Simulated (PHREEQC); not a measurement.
**Metal-bearing waste water: an equilibrium model**

Make-up at 25 °C: 0.0017 mol/kgw CuSO4, 0.0099 mol/kgw MgSO4, 0.0012 mol/kgw H2SO4 and 0.28 mol/kgw Na2SO4. Closed to the air; pH follows from the charge balance.

Equilibrium calculation in PHREEQC: ion-association model, wateq4f.dat.

### Question
Give the saturation index SI = log(IAP/K) of Tenorite (CuO), Chalcanthite (CuSO4:5H2O), Cu(OH)2 (Cu(OH)2), Mirabilite (Na2SO4:10H2O), Epsomite (MgSO4:7H2O), before anything precipitates. Which could form?

### Answer
Tenorite -4.53; Chalcanthite -2.63; Cu(OH)2 -5.56; Mirabilite -1.35; Epsomite -2.38. All of them are undersaturated. (pH 3.44.)
